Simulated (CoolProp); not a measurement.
A single-stage vapour-compression cycle with R1234yf: evaporating at 276.15 K (dew point), condensing at 312.15 K (bubble point), superheat 10 K, subcooling 5 K, compressor efficiency 0.75, no pressure losses. Each further row changes one setting.

Values from CoolProp's reference Helmholtz-energy equation of state, Lemmon 2022.

| case | cooling COP | pressure ratio | discharge temperature (K) | refrigerating effect (kJ/kg) | volumetric capacity (kJ/m³) |
|---|---|---|---|---|---|
| as stated | 4.88 | 2.84 | 324.8 | 128 | 2370 |
| evaporating temperature 281.15 K | 5.92 | 2.42 | 324.2 | 132 | 2850 |
| condensing temperature 307.15 K | 5.87 | 2.50 | 319.7 | 136 | 2500 |
| subcooling 10 K | 5.15 | 2.84 | 324.8 | 136 | 2500 |
| superheat 20 K | 4.97 | 2.84 | 334.6 | 138 | 2430 |
| compressor efficiency 0.65 | 4.23 | 2.84 | 328.5 | 128 | 2370 |
